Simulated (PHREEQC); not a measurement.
Make-up at 35 °C: 0.0097 mol/kgw HF, 7.4e-05 mol/kgw (NH4)2SiF6, 0.00019 mol/kgw H3PO4 and 0.012 mol/kgw H2SO4. Closed to the air; pH follows from the charge balance.

Model: ion-association model, phreeqc.dat, run in PHREEQC.

Q: Give the saturation index SI = log(IAP/K) of SiO2(a) (SiO2), Quartz (SiO2), Chalcedony (SiO2), before anything precipitates. Which could form?

A: SiO2(a) -3.45; Quartz -2.24; Chalcedony -2.64. All of them are undersaturated. (pH 1.80.)

SiF6-2 is the database's only silicon fluoride.
